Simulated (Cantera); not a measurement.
A freely propagating, adiabatic, planar premixed flame of C2H4 : O2 : N2 = 1 : 3.53 : 13.3 (molar parts), unburnt at 398 K and 3.45 atm; mixture-averaged transport, grid criteria slope 0.08 and curve 0.16, no radiation.

Model: GRI-Mech 3.0 (53 species, 325 reactions), integrated in Cantera. GRI-Mech 3.0 was tuned for natural gas; its chemistry of ethylene as a main component is partial and can be far from experiment. Burning velocities carry a grid error of a few per cent, more on coarse grids.

Predict: laminar burning velocity; thermal thickness; peak x(C2H6); peak x(O); peak x(CH4); peak x(CH2).


```json
{
  "laminar_burning_velocity": "82.8 cm/s",
  "thermal_thickness": "0.0922 mm",
  "peak x(C2H6)": "0.000162",
  "peak x(O)": "0.00497",
  "peak x(CH4)": "0.00105",
  "peak x(CH2)": "3.48e-5"
}
```
